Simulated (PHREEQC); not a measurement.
# Leach liquor (model solution)

Consider water at 30 °C with 0.12 mol H2SO4, 0.23 mol LiCl and 0.08 mol MgSO4 per kg of water. Closed to the air; pH follows from the charge balance.

The numbers come from PHREEQC with the ion-association model, wateq4f.dat.

Each row changes one thing in this solution. No solid was allowed to form.

```
case                                pH  ionic strength (mol/kgw)  Li+ (mol/kgw)  HSO4- (mol/kgw)  Mg+2 (mol/kgw)  SO4-2 (mol/kgw)  SI of Epsomite (MgSO4:7H2O)  SI of Brucite (Mg(OH)2)
--------------------------------  ----  ------------------------  -------------  ---------------  --------------  ---------------  ---------------------------  -----------------------
as made                           1.05                     0.536          0.222            0.122          0.0514           0.0415                        -1.85                   -16.26
MgSO4 from 0.08 to 0.016 mol/kgw  0.97                     0.425          0.224           0.0993          0.0114           0.0263                        -2.65                   -17.07
MgSO4 from 0.08 to 0.12 mol/kgw   1.09                     0.599          0.220            0.132          0.0731           0.0514                        -1.63                   -16.03
diluted 10-fold with water        1.86                    0.0648         0.0226          0.00754         0.00542          0.00947                        -2.91                   -15.41
diluted 2-fold with water         1.29                     0.281          0.112           0.0549          0.0258           0.0274                        -2.16                   -16.02
```

Complexes and solids missing from the database can't appear.
